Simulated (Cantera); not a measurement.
Cantera run:

```python
import numpy as np
import cantera as ct

gas_names = """
    C CF CF2 CF3 CF4 CH CHF3 CH2 CH2F2 CH3 CH3F CH4 C2 C2F2 C2F4 C2H C2HF C2H2,acetylene C2H2,vinylidene
    C2H3,vinyl C2H4 C2H5 C2H6 C3 C3H3,propargyl C3H4,allene C3H4,propyne C3H4,cyclo- C3H5,allyl
    C3H6,propylene C3H6,cyclo- C3H7,n-propyl C3H7,i-propyl C3H8 C4 C4H2 C4H4,1,3-cyclo- C4H6,butadiene
    C4H6,2-butyne C4H6,cyclo- C4H8,1-butene C4H8,cis2-buten C4H8,tr2-butene C4H8,isobutene C4H8,cyclo-
    C4H9,n-butyl C4H9,i-butyl C4H9,s-butyl C4H9,t-butyl C4H10,isobutane C4H10,n-butane C5 C5H6,1,3cyclo-
    C5H8,cyclo- C5H10,1-pentene C5H10,cyclo- C5H11,pentyl C5H11,t-pentyl C5H12,n-pentane C5H12,i-pentane
    CH3C(CH3)2CH3 C6H2 C6H5,phenyl C6H6 C6H10,cyclo- C6H12,1-hexene C6H12,cyclo- C6H13,n-hexyl
    C7H7,benzyl C7H8 C7H14,1-heptene C7H15,n-heptyl C7H16,n-heptane C8H8,styrene C8H10,ethylbenz
    C8H16,1-octene C8H17,n-octyl C8H18,isooctane C8H18,n-octane C9H19,n-nonyl C10H8,naphthale
    C10H21,n-decyl C12H9,o-bipheny C12H10,bipheny F F2 H HF H2 H2F2 H3F3 H4F4 H5F5 H6F6 H7F7
""".split()
cond_names = """
    C(gr) C6H6(L) C7H8(L) C8H18(L),n-octa
""".split()


def load(file, names, dense=False):
    # The tables refer to 1 bar. Condensed volumes are neglected.
    table = {s.name: s for s in ct.Species.list_from_file(file)}
    out = []
    for n in names:
        d = dict(table[n].input_data)
        d["thermo"] = dict(d["thermo"], **{"reference-pressure": 1e5})
        if dense:
            d["equation-of-state"] = {"model": "constant-volume", "density": "1e6 g/cm^3"}
        out.append(ct.Species.from_dict(d))
    return out


gas = ct.Solution(thermo="ideal-gas", species=load("nasa_gas.yaml", gas_names))
cond = {s.name: ct.Solution(thermo="fixed-stoichiometry", species=[s], name=s.name)
        for s in load("nasa_condensed.yaml", cond_names, dense=True)}
atoms = {
    'CF4': {'C': 1, 'F': 4},
    'H2': {'H': 2},
}
top_T = {'C(gr)': 4500}  # K; cautious upper limits of use, not melting points


def equilibrate(T, P, feed):
    n = {}
    for name, mol in feed.items():
        for a, k in atoms[name].items():
            n[a] = n.get(a, 0.0) + k * mol
    gas.TPX = T, P, n
    mass = sum(n.values()) * gas.mean_molecular_weight
    gas.equilibrate("TP")
    valid = [c for c in cond.values() if c.min_temp <= T <= top_T.get(c.name, c.max_temp)]
    mix = ct.Mixture([(gas, mass / gas.mean_molecular_weight)] + [(c, 0.0) for c in valid])
    mix.T, mix.P = T, P
    mix.equilibrate("TP", solver="vcs", rtol=1e-11, max_steps=5000)
    return mix


results = []
feed = {'CF4': 1, 'H2': 4.6}  # mol
P = 13332.2  # Pa
for T in [1350, 1450, 1550, 1650, 1750, 1850, 1950, 2050, 2150, 2250]:
    mix = equilibrate(T, P, feed)
    results.append((T, P, feed, dict(zip(mix.species_names, mix.species_moles))))

top = {s: max(r[3][s] / sum(r[3][g] for g in gas_names) for r in results) for s in gas_names}
cols = sorted((s for s in top if top[s] > 1e-05), key=lambda s: -top[s])[:7]
seen = [c for c in cond_names if any(r[3].get(c, 0) > 1e-12 for r in results)]
print("log10 of partial pressures in bar; condensed amounts in mol")
print(f"{'T/K':>10s}" + "".join(f"{s[:9]:>10s}" for s in cols + seen))
for T, P, feed, n in results:
    ng = sum(n[g] for g in gas_names)
    print(f"{T:10.4g}" + "".join(f"{np.log10(max(n[s] / ng * P / 1e5, 1e-99)):10.3f}" for s in cols)
          + "".join(f"{n.get(c, 0):10.4g}" for c in seen))
```

Result:

```
log10 of partial pressures in bar; condensed amounts in mol
       T/K        HF        H2         H C2H2,acet       CH4         F     C(gr)
      1350    -1.093    -1.280    -6.263    -7.187    -4.799   -11.159    0.9992
      1450    -1.093    -1.280    -5.664    -6.592    -5.041   -10.200    0.9995
      1550    -1.093    -1.280    -5.142    -6.074    -5.251    -9.364    0.9996
      1650    -1.093    -1.280    -4.682    -5.621    -5.436    -8.628    0.9996
      1750    -1.093    -1.280    -4.273    -5.220    -5.600    -7.976    0.9993
      1850    -1.093    -1.281    -3.909    -4.863    -5.745    -7.393    0.9985
      1950    -1.093    -1.281    -3.581    -4.544    -5.876    -6.869    0.9971
      2050    -1.093    -1.283    -3.286    -4.257    -5.995    -6.396    0.9944
      2150    -1.094    -1.286    -3.018    -3.999    -6.104    -5.966      0.99
      2250    -1.095    -1.291    -2.775    -3.766    -6.208    -5.573    0.9828
```

Method: chemical equilibrium by Gibbs-energy minimisation in Cantera with the NASA 1993 tables (ideal gas, pure condensed phases).
